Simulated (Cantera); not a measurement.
Input: 1 mol CHF3, 0.33 mol HCl, 0.24 mol H2, at 2902 °C and 3.10 Pa.

Method: chemical equilibrium by Gibbs-energy minimisation in Cantera with the NASA 1993 tables (ideal gas, pure condensed phases). Candidate condensed phases: C, C6H6, C7H8, C8H18; 118 gas species. Rates play no part.

Base state: F 0.486, H 0.291, C 0.157, Cl 0.0544, HF 0.00761, C2 0.00244, CF 0.00158, C3 0.000463 (mole fractions); condensed: gas only.

**Question.** What changes in the equilibrium state with this change: temperature from 2902 °C to 550 °C?

**Answer.** 
```csv
species,before,after
HF,0.00761,0.681
CF4,<1e-9,0.171
HCl,1.06e-5,0.144
F,0.486,<1e-9
H,0.291,<1e-9
C,0.157,<1e-9
Cl,0.0544,0.000155
Cl2,<1e-9,0.00301
C2,0.00244,<1e-9
"C(graphite), mol",0,0.623
```
Condensed phases not in the tables: fluorocarbon polymer. Gases not in the tables: C2F6 and larger saturated fluorocarbons.
